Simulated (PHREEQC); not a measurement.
Make-up at 20 °C: 0.0043 mol/kgw CaSO4 and 0.00315 mol/kgw Na2CO3. Closed to the air; pH follows from the charge balance.

Equilibrium calculation in PHREEQC: Pitzer model, pitzer.dat.

Give the saturation index SI = log(IAP/K) of Portlandite (Ca(OH)2), Mirabilite (Na2SO4:10H2O), Gaylussite (CaNa2(CO3)2:5H2O), before anything precipitates. Which could form?

Portlandite -4.18; Mirabilite -5.76; Gaylussite -3.53. All of them are undersaturated. (pH 10.83.)

A positive SI says that a solid can form, not how fast.
